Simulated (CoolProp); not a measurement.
CF3OCH3 (HFE-143m) at 298.15 K and 0.35 MPa is throttled through a valve to 0.139 MPa with no heat exchange. Each further row changes one setting.

Values from CoolProp's reference Helmholtz-energy equation of state, Akasaka 2012.

| case | temperature change (K) | final density (kg/m³) |
|---|---|---|
| as stated | -5.4 | 5.93 |
| outlet pressure 0.0417 MPa | -8.0 | 1.75 |
| outlet pressure 0.181 MPa | -4.3 | 7.78 |
